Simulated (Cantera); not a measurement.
Feed: 1 mol CHF3, equilibrated at 1050 K and 11.0 Pa.

Cantera equilibrium calculation (NASA polynomials, part measured and part estimated; ideal gas, pure solids and liquids). Candidate condensed phases: C, C6H6, C7H8, C8H18; 95 gas species. Gases not in the tables: C2F6 and larger saturated fluorocarbons. Rates play no part.

Base state: HF 0.667, CF4 0.333 (mole fractions); condensed: C(graphite).

### Question
What changes in the equilibrium state with this change: temperature from 1050 K to 2150 K?

### Answer
| species | before | after |
|---|---|---|
| F | 2.66e-8 | 0.569 |
| HF | 0.667 | 0.357 |
| CF2 | 1.50e-7 | 0.0688 |
| CF4 | 0.333 | 0.000417 |
| CF | <1e-9 | 0.00524 |
| H | <1e-9 | 7.35e-5 |
| CF3 | 5.38e-8 | 0.000212 |
| C(graphite), mol | 0.500 | 0.791 |
